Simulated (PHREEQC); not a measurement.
PHREEQC input (ion-association model, wateq4f.dat):

```
SOLUTION 1
  temp 25
  units mol/kgw
  pH 7 charge
  As(3) 0.033
  C(4) 0.019
  Na 0.019096
  Cl 9.6e-05
END
```

Output (species under 1e-10 mol/kgw left out):

```
Initial solution 1.

-----------------------------Solution composition------------------------------

	Elements           Molality       Moles

	As(3)             3.300e-02   3.300e-02
	C(4)              1.900e-02   1.900e-02
	Cl                9.600e-05   9.600e-05
	Na                1.910e-02   1.910e-02

----------------------------Description of solution----------------------------

                                       pH  =   7.552      Charge balance
                                       pe  =   4.000
                        Activity of water  =   0.999
                 Ionic strength (mol/kgw)  =   1.899e-02
                       Mass of water (kg)  =   1.000e+00
                 Total alkalinity (eq/kg)  =   1.900e-02
                       Total CO2 (mol/kg)  =   1.900e-02
                       Temperature (°C)  =  25.00
                  Electrical balance (eq)  =   4.975e-17
 Percent error, 100*(Cat-|An|)/(Cat+|An|)  =   0.00
                               Iterations  =   7
                                  Total H  = 1.111285e+02
                                  Total O  = 5.566123e+01

----------------------------Distribution of species----------------------------

                                               Log       Log       Log    mole V
   Species          Molality    Activity  Molality  Activity     Gamma  cm³/mol

   OH-             4.097e-07   3.563e-07    -6.388    -6.448    -0.061     (0)
   H+              3.148e-08   2.806e-08    -7.502    -7.552    -0.050      0.00
   H2O             5.551e+01   9.988e-01     1.744    -0.001     0.000     18.07
As(3)         3.300e-02
   H3AsO3          3.207e-02   3.221e-02    -1.494    -1.492     0.002     (0)
   H2AsO3-         9.305e-04   8.125e-04    -3.031    -3.090    -0.059     (0)
   H4AsO3+         5.129e-10   4.478e-10    -9.290    -9.349    -0.059     (0)
C(4)          1.900e-02
   HCO3-           1.782e-02   1.565e-02    -1.749    -1.806    -0.056     (0)
   CO2             9.840e-04   9.883e-04    -3.007    -3.005     0.002     (0)
   NaHCO3          1.452e-04   1.458e-04    -3.838    -3.836     0.002     (0)
   CO3-2           4.398e-05   2.614e-05    -4.357    -4.583    -0.226     (0)
   NaCO3-          9.187e-06   8.067e-06    -5.037    -5.093    -0.056     (0)
Cl            9.600e-05
   Cl-             9.600e-05   8.354e-05    -4.018    -4.078    -0.060     (0)
Na            1.910e-02
   Na+             1.894e-02   1.657e-02    -1.723    -1.781    -0.058     (0)
   NaHCO3          1.452e-04   1.458e-04    -3.838    -3.836     0.002     (0)
   NaCO3-          9.187e-06   8.067e-06    -5.037    -5.093    -0.056     (0)

------------------------------Saturation indices-------------------------------

  Phase               SI** log IAP   log K(298 K,   1 atm)

  Arsenolite       -1.60     -2.98   -1.38  As2O3
  As_native       -23.61    -36.15  -12.53  As
  Claudetite       -1.64     -2.98   -1.34  As2O3
  CO2(g)           -1.54     -3.01   -1.47  CO2
  H2(g)           -23.10    -26.25   -3.15  H2
  H2O(g)           -1.51     -0.00    1.51  H2O
  Halite           -7.44     -5.86    1.58  NaCl
  Nahcolite        -3.04     -3.59   -0.55  NaHCO3
  Natron           -6.84     -8.15   -1.31  Na2CO3:10H2O
  O2(g)           -36.98    -39.87   -2.89  O2
  Thermonatrite    -8.27     -8.14    0.12  Na2CO3:H2O
  Trona           -10.94    -11.73   -0.80  NaHCO3:Na2CO3:2H2O

**For a gas, SI = log10(fugacity). Fugacity = pressure * phi / 1 atm.
  For ideal gases, phi = 1.
```

This is a speciation only: nothing precipitates in the calculation. Rows of some solids may be left out of the saturation table. The pe isn't typed and stays at its default of 4, so the indices of metals, sulfur and redox gases mean little.
